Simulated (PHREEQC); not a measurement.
PHREEQC input (Pitzer model, pitzer.dat):

```
SOLUTION 1
  temp 25
  units mol/kgw
  pH 7 charge
  C(4) 0.74
  K 1.43
  Na 0.17
  Br 0.29
END
```

Output (species under 1e-08 mol/kgw left out):

```
Initial solution 1.

-----------------------------Solution composition------------------------------

	Elements           Molality       Moles

	Br                2.900e-01   2.900e-01
	C(4)              7.400e-01   7.400e-01
	K                 1.430e+00   1.430e+00
	Na                1.700e-01   1.700e-01

----------------------------Description of solution----------------------------

                                       pH  =  10.200      Charge balance
                                       pe  =   4.000
    Specific Conductance (µS/cm,  25°C)  = 95857
                        Density (g/cm³)  =   1.09254
                               Volume (L)  =   1.03207
                        Activity of water  =   0.962
                 Ionic strength (mol/kgw)  =   2.170e+00
                       Mass of water (kg)  =   1.000e+00
                 Total alkalinity (eq/kg)  =   1.310e+00
                       Total CO2 (mol/kg)  =   7.400e-01
                       Temperature (°C)  =  25.00
                  Electrical balance (eq)  =  -6.351e-11
 Percent error, 100*(Cat-|An|)/(Cat+|An|)  =  -0.00
                               Iterations  =  14
                         Gamma iterations  =   4
                      Osmotic coefficient  =   0.81891
                         Density of water  =   0.99704
                                  Total H  = 1.111828e+02
                                  Total O  = 5.772639e+01

----------------------------Distribution of species----------------------------

                                                    MacInnes  MacInnes
                                MacInnes       Log       Log       Log    mole V
   Species          Molality    Activity  Molality  Activity     Gamma  cm³/mol

   OH-             1.862e-04   1.542e-04    -3.730    -3.812    -0.082     -0.38
   H2O             5.551e+01   9.619e-01     1.744    -0.017     0.000     18.07
Br            2.900e-01
   Br-             2.900e-01   1.728e-01    -0.538    -0.762    -0.225     25.75
C(4)          7.400e-01
   CO3-2           5.698e-01   6.317e-02    -0.244    -1.199    -0.955      2.91
   HCO3-           1.702e-01   8.710e-02    -0.769    -1.060    -0.291     29.69
   CO2             1.054e-05   1.255e-05    -4.977    -4.901     0.076     34.43
K             1.430e+00
   K+              1.430e+00   7.526e-01     0.155    -0.123    -0.279     10.41
Na            1.700e-01
   Na+             1.700e-01   7.778e-02    -0.770    -1.109    -0.340      0.20

------------------------------Saturation indices-------------------------------

  Phase               SI** log IAP   log K(298 K,   1 atm)

  CO2(g)           -3.43     -4.90   -1.47  CO2
  H2O(g)           -1.52     -0.02    1.50  H2O
  Kalicinite       -1.58    -11.52   -9.94  KHCO3
  Nahcolite        -1.77    -12.51  -10.74  NaHCO3
  Natron           -2.76     -3.59   -0.82  Na2CO3:10H2O
  Trona            -4.58    -15.96  -11.38  Na3H(CO3)2:2H2O

**For a gas, SI = log10(fugacity). Fugacity = pressure * phi / 1 atm.
  For ideal gases, phi = 1.
```

Precipitation was switched off in this run. In brines, pH and single-ion activities rest on the MacInnes convention. Rows of some solids may be left out of the saturation table. The pe isn't typed and stays at its default of 4, so the indices of metals, sulfur and redox gases mean little.
